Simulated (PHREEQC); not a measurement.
0.071 g of hydrous ferric oxide (600 m²/g; 0.2 weak and 0.005 strong sites per Fe, Dzombak-Morel constants, diffuse double layer) in 1 kg of water with 0.001 mol/kgw of an inert sodium salt and 0.24 mmol/kgw Na2SO4 and 0.011 mmol/kgw NaH2PO4, at 25 °C; the pH is set by adding NaOH or the inert anion's acid. Oxygen alone is held at its pressure in air (log pO2 = -0.68). CO2 from the air is kept out. Nothing may precipitate in this run.

Base run: PHREEQC, ion-association model, wateq4f.dat. Each further column changes one thing. The table gives P sorbed (%).

```json
[
 {"pH": "4", "base": "99.3", "no electrostatic term (-no_edl)": "80.0", "background salt from 0.001 to 0.0001 mol/kgw": "99.3", "oxide from 0.071 to 0.35 g/kgw": "100.0", "5.6e-05 mol/kgw NaAsO2 added": "99.2"},
 {"pH": "4.75", "base": "99.7", "no electrostatic term (-no_edl)": "81.0", "background salt from 0.001 to 0.0001 mol/kgw": "99.6", "oxide from 0.071 to 0.35 g/kgw": "100.0", "5.6e-05 mol/kgw NaAsO2 added": "99.5"},
 {"pH": "5.88", "base": "99.9", "no electrostatic term (-no_edl)": "87.8", "background salt from 0.001 to 0.0001 mol/kgw": "99.9", "oxide from 0.071 to 0.35 g/kgw": "100.0", "5.6e-05 mol/kgw NaAsO2 added": "99.8"},
 {"pH": "6.62", "base": "99.9", "no electrostatic term (-no_edl)": "94.4", "background salt from 0.001 to 0.0001 mol/kgw": "99.9", "oxide from 0.071 to 0.35 g/kgw": "100.0", "5.6e-05 mol/kgw NaAsO2 added": "99.8"},
 {"pH": "7.38", "base": "99.5", "no electrostatic term (-no_edl)": "96.8", "background salt from 0.001 to 0.0001 mol/kgw": "99.5", "oxide from 0.071 to 0.35 g/kgw": "99.9", "5.6e-05 mol/kgw NaAsO2 added": "98.9"},
 {"pH": "8.12", "base": "92.4", "no electrostatic term (-no_edl)": "96.5", "background salt from 0.001 to 0.0001 mol/kgw": "92.7", "oxide from 0.071 to 0.35 g/kgw": "99.1", "5.6e-05 mol/kgw NaAsO2 added": "85.8"},
 {"pH": "9.25", "base": "14.9", "no electrostatic term (-no_edl)": "90.6", "background salt from 0.001 to 0.0001 mol/kgw": "15.0", "oxide from 0.071 to 0.35 g/kgw": "47.6", "5.6e-05 mol/kgw NaAsO2 added": "11.3"},
 {"pH": "10", "base": "0.8", "no electrostatic term (-no_edl)": "69.8", "background salt from 0.001 to 0.0001 mol/kgw": "0.7", "oxide from 0.071 to 0.35 g/kgw": "3.8", "5.6e-05 mol/kgw NaAsO2 added": "0.7"}
]
```

H3PO4, which wateq4f.dat lacks, is added to it with the constant of phreeqc.dat.
